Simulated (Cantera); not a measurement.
Cantera run:

```python
import numpy as np
import cantera as ct

gas_names = [...]  # 169 gases of nasa_gas.yaml made of C, H, N, O
cond_names = """
    C(gr) C6H6(L) C7H8(L) C8H18(L),n-octa H2O(s) H2O(L)
""".split()


# ... load() reads the species with a 1 bar reference pressure and builds the phases ...
atoms = {
    'CH3OH': {'C': 1, 'H': 4, 'O': 1},
    'NH3': {'N': 1, 'H': 3},
}
top_T = {'C(gr)': 4500}  # K; cautious upper limits of use, not melting points


# ... equilibrate(T, P, feed) seeds the gas with the atoms and calls Mixture.equilibrate('TP', solver="vcs", rtol=1e-11, max_steps=5000) ...
results = []
feed = {'CH3OH': 1, 'NH3': 0.029}  # mol
P = 240000  # Pa
for T in [2000, 2500, 3000, 3500, 4000, 4500, 5000]:
    mix = equilibrate(T, P, feed)
    results.append((T, P, feed, dict(zip(mix.species_names, mix.species_moles))))

top = {s: max(r[3][s] / sum(r[3][g] for g in gas_names) for r in results) for s in gas_names}
cols = sorted((s for s in top if top[s] > 0.001), key=lambda s: -top[s])[:7]
seen = [c for c in cond_names if any(r[3].get(c, 0) > 1e-12 for r in results)]
print("log10 of partial pressures in bar; condensed amounts in mol")
print(f"{'T/K':>10s}" + "".join(f"{s[:9]:>10s}" for s in cols + seen))
for T, P, feed, n in results:
    ng = sum(n[g] for g in gas_names)
    print(f"{T:10.4g}" + "".join(f"{np.log10(max(n[s] / ng * P / 1e5, 1e-99)):10.3f}" for s in cols)
          + "".join(f"{n.get(c, 0):10.4g}" for c in seen))
```

Output:

```
log10 of partial pressures in bar; condensed amounts in mol
       T/K         H        H2        CO        N2         O         C         N
      2000    -2.687     0.204    -0.106    -1.952   -10.072   -11.196   -10.021
      2500    -1.501     0.198    -0.108    -1.957    -7.491    -8.075    -7.513
      3000    -0.722     0.160    -0.123    -1.972    -5.724    -6.045    -5.842
      3500    -0.210     0.037    -0.165    -2.015    -4.473    -4.608    -4.662
      4000     0.086    -0.232    -0.233    -2.086    -3.547    -3.549    -3.794
      4500     0.217    -0.644    -0.290    -2.162    -2.782    -2.771    -3.127
      5000     0.260    -1.097    -0.322    -2.258    -2.150    -2.150    -2.608
```

Cantera equilibrium calculation (NASA polynomials, part measured and part estimated; ideal gas, pure solids and liquids).
